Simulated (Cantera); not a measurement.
A closed system holds: 1 mol CCl4, equilibrated at 3000 K and 0.0210 bar.

Equilibrium computed with Cantera from the NASA thermochemical tables; the gas is ideal and each condensed phase is pure. Candidate condensed phases: C; 14 gas species. The tables' values for CCl are old estimates; treat these amounts as uncertain. Kinetics and transport are ignored.

Q: What is the equilibrium state?

A: 
| Property | Value |
|---|---|
| x(Cl) | 0.981 |
| x(C3) | 0.0149 |
| x(C) | 0.00241 |
| x(C2) | 0.00151 |
| x(C5) | 0.000272 |
| x(Cl2) | 0.000221 |
| x(CCl) | 6.83e-5 |
| x(C4) | 5.02e-5 |
| x(C2Cl2) | 9.69e-6 |
| n(C(graphite)) | 0.789 mol |
| gas amount | 4.077 mol |
